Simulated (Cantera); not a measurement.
A closed system holds: 1 mol TiN, 0.33 mol C, 0.094 mol H2, held at 2700 K and 0.100 bar.

Method: chemical equilibrium by Gibbs-energy minimisation in Cantera with the NASA 1993 tables (ideal gas, pure condensed phases). Candidate condensed phases: C, C6H6, C7H8, C8H18, Ti, TiC, TiN; 93 gas species. Mutual solubility and eutectic melting of coexisting phases are not modelled. TiN, TiC: taken at fixed stoichiometry. Condensed phases not in the tables: solid solutions among these carbides, nitrides and lower oxides. Kinetics and transport are ignored.

Base state: N2 0.601, H2 0.291, H 0.0969, Ti 0.0101, HCN 0.000768, HNC 0.000111, CN 1.92e-5 (mole fractions); condensed: TiC(s) + TiN(s).

Task: What changes in the equilibrium state with this change: pressure from 0.100 bar to 0.0100 bar?

Result: 
```json
[
 {"species": "N2", "before": "0.601", "after": "0.418"},
 {"species": "Ti", "before": "0.0101", "after": "0.384"},
 {"species": "H", "before": "0.0969", "after": "0.138"},
 {"species": "H2", "before": "0.291", "after": "0.0593"},
 {"species": "HCN", "before": "0.000768", "after": "7.63e-5"},
 {"species": "HNC", "before": "0.000111", "after": "1.10e-5"},
 {"species": "N", "before": "3.99e-6", "after": "1.05e-5"},
 {"species": "TiC(s), mol", "before": "0.330", "after": "0.330"},
 {"species": "TiN(s), mol", "before": "0.667", "after": "0.389"}
]
```
